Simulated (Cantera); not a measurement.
Charge: 1 mol SiC, 0.07 mol CO2, 290 mol N2, at 40000 Pa.

Equilibrium computed with Cantera from the NASA thermochemical tables; the gas is ideal and each condensed phase is pure. Candidate condensed phases: C, Si, SiC, SiO2, Si2N2O, Si3N4; 34 gas species. Mutual solubility and eutectic melting of coexisting phases are not modelled. Equilibrium is a limit: real reactors are often held back by kinetics, nucleation or transport. All values below are at 1502 °C.

Base state: N2 1.000, CO 0.000464, SiO 1.85e-5 (mole fractions); condensed: SiC(s) + Si3N4(s).

What changes in the equilibrium state with this change: pressure from 40000 Pa to 1.10 Pa?


```tsv
species	before	after
N2	1.000	0.996
Si	3.27e-7	0.00334
CO	0.000464	0.000479
SiC2	<1e-9	4.20e-5
Si2C	3.04e-9	2.41e-5
SiO	1.85e-5	1.93e-6
SiC(s), mol	0.935	0
Si3N4(s), mol	0.0197	0
C(graphite), mol	0	0.897
```

What changes in the equilibrium state with this change: pressure from 40000 Pa to 160 Pa?


```json
[
 {"species": "N2", "before": "1.000", "after": "0.999"},
 {"species": "CO", "before": "0.000464", "after": "0.000433"},
 {"species": "Si", "before": "3.27e-7", "after": "0.000138"},
 {"species": "SiO", "before": "1.85e-5", "after": "4.92e-5"},
 {"species": "SiC(s), mol", "before": "0.935", "after": "0.944"},
 {"species": "Si3N4(s), mol", "before": "0.0197", "after": "0"}
]
```
